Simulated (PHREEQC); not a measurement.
PHREEQC input (ion-association model, wateq4f.dat):

```
SOLUTION_MASTER_SPECIES
  Tma  Tma+  0  Tma  74.145  # tetramethylammonium, taken as a free cation
SOLUTION_SPECIES
  Tma+ = Tma+
    -log_k 0
    -gamma 4.0 0
SOLUTION 1
  temp 25
  units mmol/kgw
  pH 7 charge
  Tma 9.7
  C(4) 3.4
  Na 6.8
END
```

Output (species under 1e-12 mol/kgw left out):

```
Initial solution 1.

-----------------------------Solution composition------------------------------

	Elements           Molality       Moles

	C(4)              3.400e-03   3.400e-03
	Na                6.800e-03   6.800e-03
	Tma               9.700e-03   9.700e-03

----------------------------Description of solution----------------------------

                                       pH  =  11.928      Charge balance
                                       pe  =   4.000
                        Activity of water  =   0.999
                 Ionic strength (mol/kgw)  =   1.940e-02
                       Mass of water (kg)  =   1.000e+00
                 Total alkalinity (eq/kg)  =   1.650e-02
                       Total CO2 (mol/kg)  =   3.400e-03
                       Temperature (°C)  =  25.00
                  Electrical balance (eq)  =  -1.735e-17
 Percent error, 100*(Cat-|An|)/(Cat+|An|)  =  -0.00
                               Iterations  =   9
                                  Total H  = 1.110222e+02
                                  Total O  = 5.552617e+01

----------------------------Distribution of species----------------------------

                                               Log       Log       Log    mole V
   Species          Molality    Activity  Molality  Activity     Gamma  cm³/mol

   OH-             9.753e-03   8.471e-03    -2.011    -2.072    -0.061     (0)
   H+              1.326e-12   1.181e-12   -11.877   -11.928    -0.050      0.00
   H2O             5.551e+01   9.995e-01     1.744    -0.000     0.000     18.07
C(4)          3.400e-03
   CO3-2           3.122e-03   1.847e-03    -2.506    -2.733    -0.228     (0)
   NaCO3-          2.253e-04   1.976e-04    -3.647    -3.704    -0.057     (0)
   HCO3-           5.305e-05   4.653e-05    -4.275    -4.332    -0.057     (0)
   NaHCO3          1.496e-07   1.503e-07    -6.825    -6.823     0.002     (0)
   CO2             1.231e-10   1.236e-10    -9.910    -9.908     0.002     (0)
Na            6.800e-03
   Na+             6.575e-03   5.745e-03    -2.182    -2.241    -0.059     (0)
   NaCO3-          2.253e-04   1.976e-04    -3.647    -3.704    -0.057     (0)
   NaHCO3          1.496e-07   1.503e-07    -6.825    -6.823     0.002     (0)
Tma           9.700e-03
   Tma+            9.700e-03   8.448e-03    -2.013    -2.073    -0.060     (0)

------------------------------Saturation indices-------------------------------

  Phase               SI** log IAP   log K(298 K,   1 atm)

  CO2(g)           -8.44     -9.91   -1.47  CO2
  H2(g)           -31.86    -35.01   -3.15  H2
  H2O(g)           -1.51     -0.00    1.51  H2O
  Nahcolite        -6.03     -6.57   -0.55  NaHCO3
  Natron           -5.91     -7.22   -1.31  Na2CO3:10H2O
  O2(g)           -19.48    -22.37   -2.89  O2
  Thermonatrite    -7.34     -7.22    0.12  Na2CO3:H2O
  Trona           -12.99    -13.79   -0.80  NaHCO3:Na2CO3:2H2O

**For a gas, SI = log10(fugacity). Fugacity = pressure * phi / 1 atm.
  For ideal gases, phi = 1.
```

No solid was allowed to form. Species that the database lacks are ignored. (CH3)4N+ isn't in the database: it is added as a free cation with an ion size of 4 Å. Rows of some solids may be left out of the saturation table. The pe isn't typed and stays at its default of 4, so the indices of metals, sulfur and redox gases mean little.
